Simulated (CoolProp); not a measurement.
The fluid at 298.15 K and 0.449 MPa flows at 0.11 m/s in a round tube of 1 mm bore and 0.25 µm roughness, fully developed (64/Re and Nu = 3.66 if laminar; Colebrook and Gnielinski if turbulent). The same conditions are run with several fluids, on thermodynamics alone (safety and materials aside).

Values from CoolProp's reference Helmholtz-energy equation of state of each fluid (R1234yf: Lemmon 2022; CH2F2 (R32): Tillner-Roth 1997; R13: Platzer 1990; R125: Lemmon 2005; R407C: Lemmon 2003). The equations of Platzer and Polt are older, rougher fits. Blends and air are pseudo-pure fits.

| fluid | Reynolds number | Darcy friction factor | pressure drop (Pa/m) | heat-transfer coefficient (W/(m² K)) | mass flow (kg/h) |
|---|---|---|---|---|---|
| R1234yf | 204 | 0.314 | 43.8 | 50.4 | 0.00718 |
| CH2F2 (R32) | 82.1 | 0.779 | 47.1 | 51.4 | 0.00311 |
| R13 | 151 | 0.424 | 50.7 | 45.8 | 0.00614 |
| R125 | 198 | 0.323 | 45.8 | 51.8 | 0.00728 |
| R407C | 151 | 0.424 | 43.2 | 49.8 | 0.00525 |

Transport values come from each fluid's own correlations; those of R1234yf, CH2F2 (R32), R13 are estimates that may be off by 10 % or more.
